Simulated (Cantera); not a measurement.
Mixture: 3.36 % C2H4, 13.6 % O2, 83.0 % N2, equivalence ratio 0.74, at 1.01 bar, adiabatic and at constant volume. Ignition delay is the time to a rise of 400 K.

Model: GRI-Mech 3.0 (53 species, 325 reactions), integrated in Cantera. GRI-Mech 3.0 was tuned for natural gas; its chemistry of ethylene as a main component is partial and can be far from experiment.

Question: Predict: delay at 1200 K; delay at 1275 K; delay at 1350 K; delay at 1425 K; delay at 1500 K; delay at 1575 K; delay at 1650 K; apparent activation energy between 1500 and 1650 K.

Answer: 
```json
{
 "delay at 1200 K": "0.438 ms",
 "delay at 1275 K": "0.169 ms",
 "delay at 1350 K": "96.0 µs",
 "delay at 1425 K": "63.3 µs",
 "delay at 1500 K": "45.2 µs",
 "delay at 1575 K": "33.9 µs",
 "delay at 1650 K": "26.4 µs",
 "apparent activation energy between 1500 and 1650 K": "74 kJ/mol"
}
```
